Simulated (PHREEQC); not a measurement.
Part of a PHREEQC output (ion-association model, phreeqc.dat) (species under 1e-09 mol/kgw left out):

```
Initial solution 1.

-----------------------------Solution composition------------------------------

	Elements           Molality       Moles

	F                 1.700e-03   1.700e-03
	N(-3)             2.200e-02   2.200e-02

----------------------------Description of solution----------------------------

                                       pH  =  10.710      Charge balance
                                       pe  =   4.000
    Specific Conductance (µS/cm,  12°C)  = 189
                        Density (g/cm³)  =   0.99940
                               Volume (L)  =   1.00101
                        Activity of water  =   1.000
                 Ionic strength (mol/kgw)  =   1.889e-03
                       Mass of water (kg)  =   1.000e+00
                 Total alkalinity (eq/kg)  =   2.030e-02
                       Temperature (°C)  =  12.00
                  Electrical balance (eq)  =  -1.731e-11
 Percent error, 100*(Cat-|An|)/(Cat+|An|)  =  -0.00
                               Iterations  =   7
                                  Total H  = 1.110805e+02
                                  Total O  = 5.550641e+01

----------------------------Distribution of species----------------------------

                                               Log       Log       Log    mole V
   Species          Molality    Activity  Molality  Activity     Gamma  cm³/mol

   OH-             1.887e-04   1.800e-04    -3.724    -3.745    -0.021     -4.84
   H2O             5.551e+01   9.996e-01     1.744    -0.000     0.000     18.03
F             1.700e-03
   F-              1.700e-03   1.621e-03    -2.770    -2.790    -0.021     -1.59
N(-3)         2.200e-02
   NH3             2.011e-02   2.012e-02    -1.697    -1.696     0.000     23.67
   NH4+            1.889e-03   1.800e-03    -2.724    -2.745    -0.021     17.42

------------------------------Saturation indices-------------------------------

  Phase               SI** log IAP   log K(285 K,   1 atm)

  H2(g)           -29.45    -32.51   -3.06  H2
  H2O(g)           -1.85     -0.00    1.85  H2O
  NH3(g)           -3.78     -1.70    2.08  NH3
  O2(g)           -28.96    -31.74   -2.78  O2

**For a gas, SI = log10(fugacity). Fugacity = pressure * phi / 1 atm.
  For ideal gases, phi = 1.
```

Q: What share of the N does its main species hold, and what mean charge does dissolved N carry?

A: NH3 holds 91 % of the N; over all its species the charge per N is 0.09.

This is a speciation only: nothing precipitates in the calculation. Complexes and solids missing from the database can't appear. At this temperature some constants are extrapolated from 25 °C, and those without enthalpy data are left unchanged. Rows of some solids may be left out of the saturation table. The pe isn't typed and stays at its default of 4, so the indices of metals, sulfur and redox gases mean little. Solids whose constants lack an enthalpy keep their 25 °C log K in the table.
